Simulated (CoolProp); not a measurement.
A single-stage vapour-compression cycle with diethyl ether: evaporating at 285.15 K (dew point), condensing at 341.15 K (bubble point), superheat 2 K, subcooling 2 K, compressor efficiency 0.8, no pressure losses. Each further row changes one setting.

Computed with CoolProp (reference Helmholtz-energy equation of state, Thol 2014).

| case | cooling COP | pressure ratio | discharge temperature (K) | refrigerating effect (kJ/kg) | volumetric capacity (kJ/m³) |
|---|---|---|---|---|---|
| as stated | 3.20 | 6.89 | 341.1 | 251 | 339 |
| evaporating temperature 290.15 K | 3.67 | 5.59 | 341.1 | 259 | 424 |
| condensing temperature 336.15 K | 3.62 | 5.97 | 336.2 | 264 | 356 |
| subcooling 7 K | 3.35 | 6.89 | 341.1 | 264 | 355 |
| superheat 12 K | 3.26 | 6.89 | 350.6 | 268 | 348 |
| compressor efficiency 0.7 | 2.80 | 6.89 | 346.1 | 251 | 339 |

The compression ends wet for: as stated; evaporating temperature 290.15 K; condensing temperature 336.15 K; subcooling 7 K.
